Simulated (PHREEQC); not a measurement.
Part of a PHREEQC output (ion-association model, phreeqc.dat) (species under 1e-09 mol/kgw left out):

```
Initial solution 1.

-----------------------------Solution composition------------------------------

	Elements           Molality       Moles

	B                 6.400e-04   6.400e-04
	Cu(2)             8.900e-03   8.900e-03
	F                 2.560e-03   2.560e-03
	Na                5.600e-03   5.600e-03
	S(6)              1.170e-02   1.170e-02

----------------------------Description of solution----------------------------

                                       pH  =   3.110      Charge balance
                                       pe  =   4.000
    Specific Conductance (µS/cm,  25°C)  = 2183
                        Density (g/cm³)  =   0.99889
                               Volume (L)  =   1.00302
                        Activity of water  =   1.000
                 Ionic strength (mol/kgw)  =   3.286e-02
                       Mass of water (kg)  =   1.000e+00
                 Total alkalinity (eq/kg)  =  -2.560e-03
                       Temperature (°C)  =  25.00
                  Electrical balance (eq)  =  -3.148e-12
 Percent error, 100*(Cat-|An|)/(Cat+|An|)  =  -0.00
                               Iterations  =  10
                                  Total H  = 1.110165e+02
                                  Total O  = 5.555475e+01

----------------------------Distribution of species----------------------------

                                               Log       Log       Log    mole V
   Species          Molality    Activity  Molality  Activity     Gamma  cm³/mol

   H+              8.909e-04   7.756e-04    -3.050    -3.110    -0.060      0.00
   H2O             5.551e+01   9.995e-01     1.744    -0.000     0.000     18.07
B             6.400e-04
   H3BO3           5.580e-04   5.622e-04    -3.253    -3.250     0.003     39.23
   BF4-            4.660e-05   3.937e-05    -4.332    -4.405    -0.073     (0)
   BF2(OH)2-       1.954e-05   1.650e-05    -4.709    -4.782    -0.073     (0)
   BF3OH-          1.565e-05   1.322e-05    -4.805    -4.879    -0.073     (0)
   BF(OH)3-        2.495e-07   2.108e-07    -6.603    -6.676    -0.073     (0)
Cu(2)         8.900e-03
   Cu+2            6.015e-03   3.212e-03    -2.221    -2.493    -0.272    -26.21
   CuSO4           2.820e-03   2.841e-03    -2.550    -2.546     0.003     13.09
   CuF+            6.516e-05   5.504e-05    -4.186    -4.259    -0.073     (0)
   CuOH+           4.916e-08   4.140e-08    -7.308    -7.383    -0.075     (0)
   Cu2(OH)2+2      1.472e-09   7.498e-10    -8.832    -9.125    -0.293     (0)
F             2.560e-03
   F-              1.123e-03   9.417e-04    -2.950    -3.026    -0.077     -1.17
   HF              1.087e-03   1.095e-03    -2.964    -2.960     0.003     12.50
   CuF+            6.516e-05   5.504e-05    -4.186    -4.259    -0.073     (0)
   BF4-            4.660e-05   3.937e-05    -4.332    -4.405    -0.073     (0)
   BF2(OH)2-       1.954e-05   1.650e-05    -4.709    -4.782    -0.073     (0)
   BF3OH-          1.565e-05   1.322e-05    -4.805    -4.879    -0.073     (0)
   HF2-            4.685e-06   3.958e-06    -5.329    -5.403    -0.073     22.20
   NaF             2.498e-06   2.517e-06    -5.602    -5.599     0.003      7.26
   BF(OH)3-        2.495e-07   2.108e-07    -6.603    -6.676    -0.073     (0)
Na            5.600e-03
   Na+             5.479e-03   4.645e-03    -2.261    -2.333    -0.072     -1.27
   NaSO4-          1.185e-04   1.009e-04    -3.926    -3.996    -0.070     15.06
   NaF             2.498e-06   2.517e-06    -5.602    -5.599     0.003      7.26
S(6)          1.170e-02
   SO4-2           8.375e-03   4.332e-03    -2.077    -2.363    -0.286     15.08
   CuSO4           2.820e-03   2.841e-03    -2.550    -2.546     0.003     13.09
   HSO4-           3.867e-04   3.267e-04    -3.413    -3.486    -0.073     40.42
   NaSO4-          1.185e-04   1.009e-04    -3.926    -3.996    -0.070     15.06

------------------------------Saturation indices-------------------------------

  Phase               SI** log IAP   log K(298 K,   1 atm)

  H2(g)           -14.27    -17.37   -3.10  H2
  H2O(g)           -1.50     -0.00    1.50  H2O
  O2(g)           -54.75    -57.64   -2.89  O2

**For a gas, SI = log10(fugacity). Fugacity = pressure * phi / 1 atm.
  For ideal gases, phi = 1.
```

Task: What share of the Cu does its main species hold, and what mean charge does dissolved Cu carry?

Result: Cu+2 holds 68 % of the Cu; over all its species the charge per Cu is 1.36.

Precipitation was switched off in this run. Species that the database lacks are ignored. Real BF4- forms and hydrolyses slowly; the run takes it at equilibrium. Rows of some solids may be left out of the saturation table. The pe isn't typed and stays at its default of 4, so the indices of metals, sulfur and redox gases mean little.
